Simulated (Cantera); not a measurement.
Feed: 1 mol SiC, 0.15 mol Si, 0.089 mol N₂, held at 2500 K and 1 atm.

These are equilibrium values from Cantera (NASA tables, ideal gas, pure condensed phases), not measurements of a reactor. Candidate condensed phases: C, Si, SiC, Si₃N₄; 20 gas species. Mutual solubility and eutectic melting of coexisting phases are not modelled. The tables' values for SiN are old estimates; treat these amounts as uncertain. Rates play no part.

Base state: N₂ 0.994, Si 0.00469, Si₂C 0.000670, SiN 0.000473, Si₂N 0.000420, Si₂ 0.000125, SiC₂ 6.98e-5, CN 2.44e-5 (mole fractions); condensed: Si(l) + SiC(s).

Problem. What changes in the equilibrium state with this change: 0.00017 mol CO₂ added?

Solution. 
```tsv
species	before	after
N₂	0.994	0.990
Si	0.00469	0.00469
CO	0	0.00269
SiO	0	0.00109
CN	2.44e-5	2.44e-5
Si₂N	0.000420	0.000419
SiN	0.000473	0.000473
Si(l), mol	0.149	0.149
SiC(s), mol	1.000	1.000
```
Further candidate phases: SiO₂, Si₂N₂O.
